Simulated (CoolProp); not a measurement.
The fluid at 425.99 K and 0.00506 MPa expands adiabatically to 0.00113 MPa with isentropic efficiency 0.9. The same conditions are run with several fluids, on thermodynamics alone (safety and materials aside).

Values from CoolProp's reference Helmholtz-energy equation of state of each fluid (dodecamethylcyclohexasiloxane (D6): Colonna 2008; n-dodecane: Lemmon 2004; dry air: Lemmon 2000; ethane: Bücker 2006; R22: Kamei 1995). Blends and air are pseudo-pure fits.

```
fluid                               work (kJ/kg)  final temperature (K)  final density (kg/m³)
----------------------------------  ------------  ---------------------  ---------------------
dodecamethylcyclohexasiloxane (D6)           [?]                  419.2                  0.145
n-dodecane                                   [?]                    [?]                    [?]
dry air                                      [?]                  292.9                 0.0134
ethane                                       [?]                  358.4                 0.0114
R22                                         50.3                  359.1                    [?]
```

### Question
Some entries are withheld; supply them.

### Answer

- dodecamethylcyclohexasiloxane (D6), work (kJ/kg): 10.6
- n-dodecane, work (kJ/kg): 27.5
- n-dodecane, final temperature (K): 413.2
- n-dodecane, final density (kg/m³): 0.0561
- dry air, work (kJ/kg): 134
- ethane, work (kJ/kg): 145
- R22, final density (kg/m³): 0.0327
